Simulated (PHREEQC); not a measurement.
Solution A (3.7 mmol/kgw NaF and 29 mmol/kgw K2HPO4) is mixed with solution B (1.1 mmol/kgw Na2SeO3, 22 mmol/kgw NaHCO3 and 0.71 mmol/kgw NaCl) at 25 °C; shares are by mass of water, 1 kg in all. No oxygen is let in. CO2 from the air is kept out. Only these solids could form: Halite, Nahcolite, Natron.

Computed with PHREEQC (ion-association model, wateq4f.dat).

| share of solution B | pH | SeO3-2 (mol/kgw) | HSeO3- (mol/kgw) |
|---|---|---|---|
| 0 | 9.31 | 0 | 0 |
| 0.1 | ___ | 9.44e-5 | 1.56e-5 |
| 0.2 | ___ | 0.000179 | 4.07e-5 |
| 0.3 | 8.77 | 0.000258 | 7.21e-5 |
| 0.4 | ___ | 0.000331 | 0.000109 |
| 0.5 | ___ | 0.000399 | 0.000151 |
| 0.6 | ___ | 0.000463 | 0.000197 |
| 0.7 | ___ | 0.000521 | 0.000249 |
| 0.8 | ___ | 0.000574 | 0.000306 |
| 0.9 | ___ | 0.000620 | 0.000370 |
| 1 | 8.47 | 0.000659 | 0.000441 |

**Question.** Complete the blanks.

**Answer.** 
- 0.1, pH: 8.98
- 0.2, pH: 8.85
- 0.4, pH: 8.70
- 0.5, pH: 8.65
- 0.6, pH: 8.61
- 0.7, pH: 8.57
- 0.8, pH: 8.54
- 0.9, pH: 8.51

H3PO4, which wateq4f.dat lacks, is added to it with the constant of phreeqc.dat.
